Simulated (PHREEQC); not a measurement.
Dissolve 0.052 mol/kgw Cu(NO3)2, 0.037 mol/kgw HCl and 0.0002 mol/kgw Na2SO4 at 45 °C. It is in equilibrium with CO2 at log p = 0 (atm). Otherwise closed; pH follows from the charge balance.

All values are PHREEQC results (ion-association model, phreeqc.dat), not measurements.

Each row changes one thing in this solution. This is a speciation only: nothing precipitates in the calculation.

| case | pH | Cl- (mol/kgw) | HCO3- (mol/kgw) |
|---|---|---|---|
| as made | 1.53 | 0.0334 | 5.00e-7 |
| HCl from 0.037 to 0.0407 mol/kgw | 1.49 | 0.0368 | 4.55e-7 |
| diluted 5-fold with water | 2.20 | 0.00715 | 2.05e-6 |
| Na2SO4 left out | 1.53 | 0.0334 | 4.98e-7 |
| HCl replaced by SrCl2 at the same molality | 3.51 | 0.0677 | 4.89e-5 |
| Na2SO4 from 0.0002 to 0.0003 mol/kgw | 1.53 | 0.0334 | 5.00e-7 |
| Cu(NO3)2 left out | 1.50 | 0.0370 | 4.10e-7 |

Some of these states are supersaturated (in Celestite, for instance). Away from 25 °C the constants follow the database's enthalpies or fits; those with neither stay at their 25 °C values.
